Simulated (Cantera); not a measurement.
Source: NASA polynomial tables (part measured, part estimated), evaluated in Cantera. Values are per mole of reaction as written; species without (g) are pure solids or liquids, kept so even where they would boil at 1 bar. NbO: taken at fixed stoichiometry.

5 NbO + 2 NH₃(g) = 2 NO(g) + 3 H₂O(g) + 5 Nb

```json
[
 {"T (K)": "300", "ΔH° (kJ)": "[?]", "ΔS° (J/K)": "[?]", "ΔG° (kJ)": "[?]", "log10 K": "[?]"},
 {"T (K)": "1148", "ΔH° (kJ)": "1625.4", "ΔS° (J/K)": "526.8", "ΔG° (kJ)": "1020.6", "log10 K": "-46.44"},
 {"T (K)": "1198", "ΔH° (kJ)": "1623.2", "ΔS° (J/K)": "525.0", "ΔG° (kJ)": "994.3", "log10 K": "-43.35"},
 {"T (K)": "1248", "ΔH° (kJ)": "1621.1", "ΔS° (J/K)": "523.2", "ΔG° (kJ)": "968.1", "log10 K": "-40.52"},
 {"T (K)": "1298", "ΔH° (kJ)": "1618.8", "ΔS° (J/K)": "521.4", "ΔG° (kJ)": "942.0", "log10 K": "-37.91"},
 {"T (K)": "1348", "ΔH° (kJ)": "1616.6", "ΔS° (J/K)": "519.7", "ΔG° (kJ)": "916.0", "log10 K": "-35.49"},
 {"T (K)": "1398", "ΔH° (kJ)": "1614.2", "ΔS° (J/K)": "518.0", "ΔG° (kJ)": "890.0", "log10 K": "-33.25"},
 {"T (K)": "1448", "ΔH° (kJ)": "1611.9", "ΔS° (J/K)": "516.4", "ΔG° (kJ)": "864.2", "log10 K": "-31.17"},
 {"T (K)": "1498", "ΔH° (kJ)": "[?]", "ΔS° (J/K)": "[?]", "ΔG° (kJ)": "[?]", "log10 K": "[?]"},
 {"T (K)": "1548", "ΔH° (kJ)": "1607.1", "ΔS° (J/K)": "513.2", "ΔG° (kJ)": "812.7", "log10 K": "-27.42"},
 {"T (K)": "1598", "ΔH° (kJ)": "1604.7", "ΔS° (J/K)": "511.6", "ΔG° (kJ)": "787.1", "log10 K": "-25.73"},
 {"T (K)": "1648", "ΔH° (kJ)": "1602.2", "ΔS° (J/K)": "510.1", "ΔG° (kJ)": "761.5", "log10 K": "-24.14"}
]
```

### Question
Fill in the missing entries.

### Answer

- 300, ΔH° (kJ): 1647.2
- 300, ΔS° (J/K): 554.6
- 300, ΔG° (kJ): 1480.9
- 300, log10 K: -257.84
- 1498, ΔH° (kJ): 1609.5
- 1498, ΔS° (J/K): 514.8
- 1498, ΔG° (kJ): 838.4
- 1498, log10 K: -29.23
